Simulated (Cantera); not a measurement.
Cantera run:

```python
import numpy as np
import cantera as ct

gas_names = """
    Fe FeO Fe(OH)2 H HO2 H2 H2O H2O2 H2S H2SO4 O OH O2 O3 S SH SO SO2 SO3 S2 S2O S8
""".split()
cond_names = """
    Fe(a) Fe(c) Fe(d) Fe(L) FeO(s) FeO(L) Fe(OH)2(s) Fe(OH)3(s) FeS(a) FeS(b) FeS(c) FeS(L) FeSO4(s)
    FeS2(s) Fe2O3(s) Fe2S3O12(s) Fe3O4(s) H2O(s) H2O(L) H2SO4(L) S(cr1) S(cr2) S(L)
""".split()


# ... load() reads the species with a 1 bar reference pressure and builds the phases ...
atoms = {
    'FeS': {'Fe': 1, 'S': 1},
    'H2S': {'H': 2, 'S': 1},
    'O2': {'O': 2},
}
top_T = {'FeSO4(s)': 950, 'FeS2(s)': 1010, 'Fe2O3(s)': 1830, 'Fe2S3O12(s)': 1100, 'Fe3O4(s)': 1870}  # K; cautious upper limits of use, not melting points


# ... equilibrate(T, P, feed) seeds the gas with the atoms and calls Mixture.equilibrate('TP', solver="vcs", rtol=1e-11, max_steps=5000) ...
results = []
feed = {'FeS': 1, 'H2S': 0.088, 'O2': 0.15}  # mol
for P in [1000, 3000, 8800, 26000, 77000, 230000, 680000, 2000000]:
    for T in [1075, 1100, 1125, 1150, 1175, 1200, 1225, 1250, 1275]:
        mix = equilibrate(T, P, feed)
        results.append((T, P, feed, dict(zip(mix.species_names, mix.species_moles))))

for T, P, feed, n in results:
    print(f"{T:7g} {P:10.4g}  " + (" + ".join(c for c in cond_names if n.get(c, 0) > 1e-12) or "gas only"))
```

Output:

```
   1075       1000  FeS(c) + Fe3O4(s)
   1100       1000  FeS(c) + Fe3O4(s)
   1125       1000  FeS(c) + Fe3O4(s)
   1150       1000  FeS(c) + Fe3O4(s)
   1175       1000  FeS(c) + Fe3O4(s)
   1200       1000  FeS(c) + Fe3O4(s)
   1225       1000  FeS(c) + Fe3O4(s)
   1250       1000  FeO(s) + FeS(c)
   1275       1000  FeO(s) + FeS(c)
   1075       3000  FeS(c) + Fe3O4(s)
   1100       3000  FeS(c) + Fe3O4(s)
   1125       3000  FeS(c) + Fe3O4(s)
   1150       3000  FeS(c) + Fe3O4(s)
   1175       3000  FeS(c) + Fe3O4(s)
   1200       3000  FeS(c) + Fe3O4(s)
   1225       3000  FeS(c) + Fe3O4(s)
   1250       3000  FeS(c) + Fe3O4(s)
   1275       3000  FeO(s) + FeS(c) + Fe3O4(s)
   1075       8800  FeS(c) + Fe3O4(s)
   1100       8800  FeS(c) + Fe3O4(s)
   1125       8800  FeS(c) + Fe3O4(s)
   1150       8800  FeS(c) + Fe3O4(s)
   1175       8800  FeS(c) + Fe3O4(s)
   1200       8800  FeS(c) + Fe3O4(s)
   1225       8800  FeS(c) + Fe3O4(s)
   1250       8800  FeS(c) + Fe3O4(s)
   1275       8800  FeS(c) + Fe3O4(s)
   1075    2.6e+04  FeS(c) + Fe3O4(s)
   1100    2.6e+04  FeS(c) + Fe3O4(s)
   1125    2.6e+04  FeS(c) + Fe3O4(s)
   1150    2.6e+04  FeS(c) + Fe3O4(s)
   1175    2.6e+04  FeS(c) + Fe3O4(s)
   1200    2.6e+04  FeS(c) + Fe3O4(s)
   1225    2.6e+04  FeS(c) + Fe3O4(s)
   1250    2.6e+04  FeS(c) + Fe3O4(s)
   1275    2.6e+04  FeS(c) + Fe3O4(s)
   1075    7.7e+04  FeS(c) + Fe3O4(s)
   1100    7.7e+04  FeS(c) + Fe3O4(s)
   1125    7.7e+04  FeS(c) + Fe3O4(s)
   1150    7.7e+04  FeS(c) + Fe3O4(s)
   1175    7.7e+04  FeS(c) + Fe3O4(s)
   1200    7.7e+04  FeS(c) + Fe3O4(s)
   1225    7.7e+04  FeS(c) + Fe3O4(s)
   1250    7.7e+04  FeS(c) + Fe3O4(s)
   1275    7.7e+04  FeS(c) + Fe3O4(s)
   1075    2.3e+05  FeS(c) + Fe3O4(s)
   1100    2.3e+05  FeS(c) + Fe3O4(s)
   1125    2.3e+05  FeS(c) + Fe3O4(s)
   1150    2.3e+05  FeS(c) + Fe3O4(s)
   1175    2.3e+05  FeS(c) + Fe3O4(s)
   1200    2.3e+05  FeS(c) + Fe3O4(s)
   1225    2.3e+05  FeS(c) + Fe3O4(s)
   1250    2.3e+05  FeS(c) + Fe3O4(s)
   1275    2.3e+05  FeS(c) + Fe3O4(s)
   1075    6.8e+05  FeS(c) + Fe3O4(s)
   1100    6.8e+05  FeS(c) + Fe3O4(s)
   1125    6.8e+05  FeS(c) + Fe3O4(s)
   1150    6.8e+05  FeS(c) + Fe3O4(s)
   1175    6.8e+05  FeS(c) + Fe3O4(s)
   1200    6.8e+05  FeS(c) + Fe3O4(s)
   1225    6.8e+05  FeS(c) + Fe3O4(s)
   1250    6.8e+05  FeS(c) + Fe3O4(s)
   1275    6.8e+05  FeS(c) + Fe3O4(s)
   1075      2e+06  FeS(c) + Fe3O4(s)
   1100      2e+06  FeS(c) + Fe3O4(s)
   1125      2e+06  FeS(c) + Fe3O4(s)
   1150      2e+06  FeS(c) + Fe3O4(s)
   1175      2e+06  FeS(c) + Fe3O4(s)
   1200      2e+06  FeS(c) + Fe3O4(s)
   1225      2e+06  FeS(c) + Fe3O4(s)
   1250      2e+06  FeS(c) + Fe3O4(s)
   1275      2e+06  FeS(c) + Fe3O4(s)
```

Equilibrium computed with Cantera from the NASA thermochemical tables; the gas is ideal and each condensed phase is pure. Metal and sulfide melt together well below either melting point, which pure phases cannot show. Mutual solubility and eutectic melting of coexisting phases are not modelled. The tables' stoichiometric FeO is somewhat more stable than real wüstite, so its field is too wide. FeO, FeS: taken at fixed stoichiometry.
